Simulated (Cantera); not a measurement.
Charge: 1 mol SiCl₄, a varied amount of NO, 40 mol H₂, at 3.00 Torr.

These are equilibrium values from Cantera (NASA tables, ideal gas, pure condensed phases), not measurements of a reactor. Candidate condensed phases: H₂O, NH₄Cl, Si, SiO₂, Si₂N₂O, Si₃N₄; 47 gas species. Mutual solubility and eutectic melting of coexisting phases are not modelled. The tables' values for SiCl₃ are old estimates. The tables hold silica as quartz up to 1696 K and as liquid above; real silica turns to tridymite and cristobalite and melts near 1996 K. Rates play no part.

Stable condensed phases, one row left out:

```
T in K \ n(NO) in mol
           2 2.9 4.3 6.4 9.4  14  20
   1950    A   A   A   A   A   B   B
   1850    A   A   B   B   B   B   B
   1750    B   B   B   B   B   B   B
   1650    B   B   B   B   B   B   B
   1550    B   B   B   B   B   B   B
   1450    B   B   B   B   B   B   B
   1350    B   B   B   B   B   B   B
   1150    C   B   B   B   B   B   B
   1050    C   B   B   B   B   B   B
    950    C   B   B   B   B   B   B
    850    B   B   B   B   B   B   B
    750    B   B   B   B   B   B   B
    650    B   B   B   B   B   B   B
```

A: gas only; B: SiO₂; C: SiO₂ + Si₂N₂O.

Q: Give the row for 1250 K.

A: 2: SiO₂ + Si₂N₂O; 2.9: SiO₂; 4.3: SiO₂; 6.4: SiO₂; 9.4: SiO₂; 14: SiO₂; 20: SiO₂.
